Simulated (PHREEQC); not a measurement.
Part of a PHREEQC output (ion-association model, phreeqc.dat) (species under 1e-09 mol/kgw left out):

```
Initial solution 1.

-----------------------------Solution composition------------------------------

	Elements           Molality       Moles

	Ca                3.900e-03   3.900e-03
	K                 3.800e-03   3.800e-03
	S(6)              5.800e-03   5.800e-03

----------------------------Description of solution----------------------------

                                       pH  =   7.119      Charge balance
                                       pe  =   4.000
    Specific Conductance (µS/cm,  20°C)  = 1066
                        Density (g/cm³)  =   0.99901
                               Volume (L)  =   1.00186
                        Activity of water  =   1.000
                 Ionic strength (mol/kgw)  =   1.756e-02
                       Mass of water (kg)  =   1.000e+00
                 Total alkalinity (eq/kg)  =   9.212e-19
                       Temperature (°C)  =  20.00
                  Electrical balance (eq)  =  -3.819e-13
 Percent error, 100*(Cat-|An|)/(Cat+|An|)  =  -0.00
                               Iterations  =   4
                                  Total H  = 1.110124e+02
                                  Total O  = 5.552942e+01

----------------------------Distribution of species----------------------------

                                               Log       Log       Log    mole V
   Species          Molality    Activity  Molality  Activity     Gamma  cm³/mol

   OH-             1.029e-07   9.000e-08    -6.988    -7.046    -0.058     -4.22
   H+              8.497e-08   7.604e-08    -7.071    -7.119    -0.048      0.00
   H2O             5.551e+01   9.998e-01     1.744    -0.000     0.000     18.05
Ca            3.900e-03
   Ca+2            3.000e-03   1.818e-03    -2.523    -2.740    -0.217    -17.91
   CaSO4           9.004e-04   9.040e-04    -3.046    -3.044     0.002      7.30
   CaOH+           4.519e-09   3.968e-09    -8.345    -8.401    -0.057     (0)
K             3.800e-03
   K+              3.731e-03   3.265e-03    -2.428    -2.486    -0.058      8.92
   KSO4-           6.909e-05   6.097e-05    -4.161    -4.215    -0.054     34.05
S(6)          5.800e-03
   SO4-2           4.831e-03   2.904e-03    -2.316    -2.537    -0.221     14.16
   CaSO4           9.004e-04   9.040e-04    -3.046    -3.044     0.002      7.30
   KSO4-           6.909e-05   6.097e-05    -4.161    -4.215    -0.054     34.05
   HSO4-           2.198e-08   1.930e-08    -7.658    -7.715    -0.057     40.00

------------------------------Saturation indices-------------------------------

  Phase               SI** log IAP   log K(293 K,   1 atm)

  Gypsum           -0.70     -5.28   -4.58  CaSO4:2H2O
  H2(g)           -22.28    -25.37   -3.09  H2
  H2O(g)           -1.63     -0.00    1.63  H2O
  O2(g)           -40.44    -43.29   -2.85  O2

**For a gas, SI = log10(fugacity). Fugacity = pressure * phi / 1 atm.
  For ideal gases, phi = 1.
```

Q: What share of the S does its main species hold, and what mean charge does dissolved S carry?

A: SO4-2 holds 83 % of the S; over all its species the charge per S is -1.68.

Precipitation was switched off in this run. Species that the database lacks are ignored. Rows of some solids may be left out of the saturation table. The pe isn't typed and stays at its default of 4, so the indices of metals, sulfur and redox gases mean little.
